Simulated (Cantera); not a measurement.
What does this Cantera script print?

```python
import numpy as np
import cantera as ct

gas = ct.Solution("gri30.yaml")
gas.TPX = 2700, 4300, {'CH4': 0.026, 'H2': 1, 'O2': 0.0018}
inlet = ct.Reservoir(gas, clone=True)

reactor = ct.IdealGasConstPressureReactor(gas, energy="off", clone=False)
exhaust = ct.Reservoir(gas, clone=True)
tau = [9, 3.1, 1.1, 0.37, 0.13, 0.044, 0.015, 0.0052][0]
for a, b in ((inlet, reactor), (reactor, exhaust)):
    ct.MassFlowController(a, b, mdot=lambda t: reactor.mass / tau)
net = ct.ReactorNet([reactor])
show = ['CH4', 'H2', 'O2', 'H2O2', 'CH2CO', 'C2H2', 'C2H']

rows = []
print(f"{'tau/s':>10s}{'T/K':>9s}" + "".join(f"{s:>11s}" for s in show))
for tau in [9, 3.1, 1.1, 0.37, 0.13, 0.044, 0.015, 0.0052]:
    net.initial_time = 0.0
    net.advance(30 * tau)
    before = gas.X
    net.advance(40 * tau)
    drift = np.max(np.abs(gas.X - before) / (gas.X + 1e-9))
    rows.append([gas.T, *gas[show].X, drift])
    print(f"{tau:10.3e}{gas.T:9.1f}" + "".join(f"{x:11.3e}" for x in gas[show].X))
```

It prints:

```
     tau/s      T/K        CH4         H2         O2       H2O2      CH2CO       C2H2        C2H
 9.000e+00   2700.0  2.083e-06  7.496e-01  6.584e-10  1.283e-15  5.994e-11  9.011e-03  3.029e-04
 3.100e+00   2700.0  2.422e-06  7.513e-01  1.927e-09  3.803e-15  1.198e-10  9.018e-03  3.004e-04
 1.100e+00   2700.0  3.293e-06  7.559e-01  5.549e-09  1.133e-14  2.933e-10  9.041e-03  2.934e-04
 3.700e-01   2700.0  5.886e-06  7.691e-01  1.762e-08  3.978e-14  9.079e-10  9.114e-03  2.740e-04
 1.300e-01   2700.0  1.496e-05  8.003e-01  5.949e-08  1.723e-13  3.442e-09  9.298e-03  2.300e-04
 4.400e-02   2700.0  6.622e-05  8.563e-01  2.593e-07  1.263e-12  1.986e-08  9.624e-03  1.551e-04
 1.500e-02   2700.0  3.142e-04  9.031e-01  1.224e-06  1.065e-11  1.073e-07  9.864e-03  9.567e-05
 5.200e-03   2700.0  1.034e-03  9.261e-01  5.037e-06  6.666e-11  2.965e-07  9.864e-03  6.583e-05
```

Computed with Cantera and GRI-Mech 3.0 (53 species, 325 reactions). GRI-Mech 3.0 stops at C3 and has no aromatics, soot or wall deposition, so with more carbon than oxygen in the feed, carbon stays in small species such as C2H2 where larger ones or solid carbon would form. Radical loss at walls, strong at low pressure, is not modelled.
